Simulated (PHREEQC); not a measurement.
# Acid mine or pickling water

Synthetic water in mg/kgw, 25 °C, pH 1.99, pe 10.9:

```
constituent  mg/kgw
-----------  ------
Na              111
K              34.5
Ca              347
Mg             36.9
Cl             25.3
S(6) as SO4    2190
Br             1.63
B             0.163
Ba             2.75
Mn(2)         0.447
Li            0.185
```

Valence states are taken as typed.

Computed with PHREEQC (ion-association model, wateq4f.dat).

Each row changes one thing in this solution. No solid was allowed to form.

```json
[
 {"case": "as made", "ionic strength (mol/kgw)": "0.0500", "SO4-2 (mol/kgw)": "0.0121", "HSO4- (mol/kgw)": "0.00679", "Ca+2 (mol/kgw)": "0.00555", "CaSO4 (mol/kgw)": "0.00290", "Mg+2 (mol/kgw)": "0.000932", "SI of Gypsum (CaSO4:2H2O)": "-0.25", "SI of Halite (NaCl)": "-7.23"},
 {"case": "temperature from 25 to 20 °C at the same typed pH", "ionic strength (mol/kgw)": "0.0508", "SO4-2 (mol/kgw)": "0.0126", "HSO4- (mol/kgw)": "0.00635", "Ca+2 (mol/kgw)": "0.00556", "CaSO4 (mol/kgw)": "0.00289", "Mg+2 (mol/kgw)": "0.000963", "SI of Gypsum (CaSO4:2H2O)": "-0.23", "SI of Halite (NaCl)": "-7.22"},
 {"case": "all concentrations times 3 at the same typed pH", "ionic strength (mol/kgw)": "0.128", "SO4-2 (mol/kgw)": "0.0361", "HSO4- (mol/kgw)": "0.0162", "Ca+2 (mol/kgw)": "0.0134", "CaSO4 (mol/kgw)": "0.0117", "Mg+2 (mol/kgw)": "0.00220", "SI of Gypsum (CaSO4:2H2O)": "+0.36", "SI of Halite (NaCl)": "-6.36"},
 {"case": "S(6) from 2190 to 4380 mg/kgw", "ionic strength (mol/kgw)": "0.0803", "SO4-2 (mol/kgw)": "0.0268", "HSO4- (mol/kgw)": "0.0135", "Ca+2 (mol/kgw)": "0.00446", "CaSO4 (mol/kgw)": "0.00390", "Mg+2 (mol/kgw)": "0.000736", "SI of Gypsum (CaSO4:2H2O)": "-0.12", "SI of Halite (NaCl)": "-7.27"}
]
```

Some of these states are supersaturated (in Barite, Gypsum, for instance).
